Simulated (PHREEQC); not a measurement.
Part of a PHREEQC output (ion-association model, phreeqc.dat) (species under 1e-09 mol/kgw left out):

```
Initial solution 1.

-----------------------------Solution composition------------------------------

	Elements           Molality       Moles

	Cl                1.336e-02   1.336e-02
	Na                9.600e-04   9.600e-04
	Zn                6.200e-03   6.200e-03

----------------------------Description of solution----------------------------

                                       pH  =   5.699      Charge balance
                                       pe  =   4.000
    Specific Conductance (µS/cm,  20°C)  = 1339
                        Density (g/cm³)  =   0.99902
                               Volume (L)  =   1.00188
                        Activity of water  =   1.000
                 Ionic strength (mol/kgw)  =   1.935e-02
                       Mass of water (kg)  =   1.000e+00
                 Total alkalinity (eq/kg)  =   2.438e-16
                       Temperature (°C)  =  20.00
                  Electrical balance (eq)  =   4.633e-15
 Percent error, 100*(Cat-|An|)/(Cat+|An|)  =   0.00
                               Iterations  =   6
                                  Total H  = 1.110124e+02
                                  Total O  = 5.550622e+01

----------------------------Distribution of species----------------------------

                                               Log       Log       Log    mole V
   Species          Molality    Activity  Molality  Activity     Gamma  cm³/mol

   H+              2.244e-06   2.000e-06    -5.649    -5.699    -0.050      0.00
   OH-             3.934e-09   3.421e-09    -8.405    -8.466    -0.061     -4.21
   H2O             5.551e+01   9.997e-01     1.744    -0.000     0.000     18.05
Cl            1.336e-02
   Cl-             1.325e-02   1.154e-02    -1.878    -1.938    -0.060     18.00
   ZnCl+           1.024e-04   8.927e-05    -3.990    -4.049    -0.060    -19.17
   ZnCl2           1.053e-06   1.057e-06    -5.978    -5.976     0.002    112.53
   ZnOHCl          6.837e-07   6.868e-07    -6.165    -6.163     0.002     (0)
   ZnCl3-          1.523e-08   1.328e-08    -7.817    -7.877    -0.060     16.41
Na            9.600e-04
   Na+             9.600e-04   8.405e-04    -3.018    -3.075    -0.058     -1.61
Zn            6.200e-03
   Zn+2            6.094e-03   3.595e-03    -2.215    -2.444    -0.229    -24.71
   ZnCl+           1.024e-04   8.927e-05    -3.990    -4.049    -0.060    -19.17
   ZnOH+           1.534e-06   1.340e-06    -5.814    -5.873    -0.059     (0)
   ZnCl2           1.053e-06   1.057e-06    -5.978    -5.976     0.002    112.53
   ZnOHCl          6.837e-07   6.868e-07    -6.165    -6.163     0.002     (0)
   ZnCl3-          1.523e-08   1.328e-08    -7.817    -7.877    -0.060     16.41
   Zn(OH)2         1.125e-08   1.130e-08    -7.949    -7.947     0.002     (0)

------------------------------Saturation indices-------------------------------

  Phase               SI** log IAP   log K(293 K,   1 atm)

  H2(g)           -19.44    -22.53   -3.09  H2
  H2O(g)           -1.63     -0.00    1.63  H2O
  Halite           -6.58     -5.01    1.57  NaCl
  O2(g)           -46.12    -48.97   -2.85  O2
  Zn(OH)2(e)       -2.55      8.95   11.50  Zn(OH)2

**For a gas, SI = log10(fugacity). Fugacity = pressure * phi / 1 atm.
  For ideal gases, phi = 1.
```

Task: What share of the Zn does its main species hold, and what mean charge does dissolved Zn carry?

Result: Zn+2 holds 98 % of the Zn; over all its species the charge per Zn is 1.98.

No solid was allowed to form. Complexes and solids missing from the database can't appear. Rows of some solids may be left out of the saturation table. The pe isn't typed and stays at its default of 4, so the indices of metals, sulfur and redox gases mean little.
